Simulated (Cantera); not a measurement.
Cantera run:

```python
import numpy as np
import cantera as ct

gas_names = """
    CS2 Si SO3 CO2
""".split()
cond_names = """
    SiO2(Lqz) SiO2(hqz) SiO2(L) SiC(b)
""".split()


# ... load() reads the species with a 1 bar reference pressure and builds the phases ...
species = {s.name: s for s in load("nasa_gas.yaml", gas_names) + load("nasa_condensed.yaml", cond_names)}
# Each term lists the table entries of one substance; the one whose range holds T is used.
reactions = {
    'CS2(g) + 3 SiO2 = SiC + 2 Si(g) + 2 SO3(g)':
        [(-1, ['CS2']), (-3, ['SiO2(Lqz)', 'SiO2(hqz)', 'SiO2(L)']), (1, ['SiC(b)']), (2, ['Si']), (2, ['SO3'])],
    '4 SiC + 2 SO3(g) = 3 CO2(g) + CS2(g) + 4 Si(g)':
        [(-4, ['SiC(b)']), (-2, ['SO3']), (3, ['CO2']), (1, ['CS2']), (4, ['Si'])],
}


def pick(names, T):
    return next(species[n] for n in names if species[n].thermo.min_temp <= T <= species[n].thermo.max_temp)


results = []
for label, terms in reactions.items():
    print(label)
    print("     T/K   dH/kJ  dS/(J/K)   dG/kJ   log10 K")
    for T in [300, 1373, 1473, 1573, 1673, 1773, 1873, 1973, 2073, 2173, 2273, 2373]:
        used = [(nu, pick(names, T)) for nu, names in terms]
        dH = sum(nu * s.thermo.h(T) for nu, s in used) / 1e6
        dS = sum(nu * s.thermo.s(T) for nu, s in used) / 1e3
        dG = dH - T * dS / 1e3
        logK = -dG * 1e6 / (ct.gas_constant * T * np.log(10))
        results.append((label, T, dH, dS, dG, logK, [s.name for _, s in used]))
        print(f"{T:8g} {dH:8.1f} {dS:8.1f} {dG:8.1f} {logK:8.2f}")
```

Output:

```
CS2(g) + 3 SiO2 = SiC + 2 Si(g) + 2 SO3(g)
     T/K   dH/kJ  dS/(J/K)   dG/kJ   log10 K
     300   2650.9    503.7   2499.8  -435.24
    1373   2620.0    463.0   1984.3   -75.49
    1473   2617.2    461.0   1938.1   -68.73
    1573   2614.1    459.0   1892.1   -62.83
    1673   2611.0    457.1   1846.3   -57.64
    1773   2582.3    440.2   1801.8   -53.08
    1873   2576.2    436.9   1757.9   -49.02
    1973   2570.1    433.7   1714.4   -45.39
    2073   2564.1    430.8   1671.2   -42.11
    2173   2558.2    428.0   1628.2   -39.14
    2273   2552.4    425.3   1585.6   -36.44
    2373   2546.6    422.8   1543.2   -33.97
4 SiC + 2 SO3(g) = 3 CO2(g) + CS2(g) + 4 Si(g)
     T/K   dH/kJ  dS/(J/K)   dG/kJ   log10 K
     300   1820.9    971.5   1529.4  -266.29
    1373   1792.7    945.5    494.6   -18.81
    1473   1788.3    942.4    400.2   -14.19
    1573   1783.7    939.4    306.1   -10.16
    1673   1779.1    936.6    212.3    -6.63
    1773   1774.5    933.9    118.8    -3.50
    1873   1769.9    931.3     25.5    -0.71
    1973   1765.3    928.9    -67.5     1.79
    2073   1760.6    926.6   -160.3     4.04
    2173   1756.0    924.5   -252.8     6.08
    2273   1751.4    922.4   -345.2     7.93
    2373   1746.8    920.4   -437.3     9.63
```

Standard-state values (1 bar) from the NASA 1993 polynomials, evaluated with Cantera. The tables hold silica as quartz up to 1696 K and as liquid above; real silica melts near 1996 K as cristobalite. Condensed species are held in their standard states even where they would react or evaporate.
